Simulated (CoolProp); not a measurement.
A simple Rankine cycle with CF3OCH3 (HFE-143m): condensing at 313.15 K, boiler at 2.67 MPa, turbine inlet 367.2 K, turbine efficiency 0.6, pump efficiency 0.6, no recuperator. Each further row changes one setting.

Values from CoolProp's reference Helmholtz-energy equation of state, Akasaka 2012.

```tsv
case	thermal efficiency (%)	net work (kJ/kg)	heat in (kJ/kg)	turbine exit temperature (K)	volume ratio over the turbine
as stated	5.6	10.5	186	323.3	3.78
turbine inlet 387.2 K	6.0	13.0	219	349.6	3.46
condensing temperature 305.15 K	6.6	13.1	198	317.3	4.76
boiler pressure 1.87 MPa	4.4	9.18	207	343.0	2.30
turbine efficiency 0.5	4.4	8.28	186	325.2	3.82
```
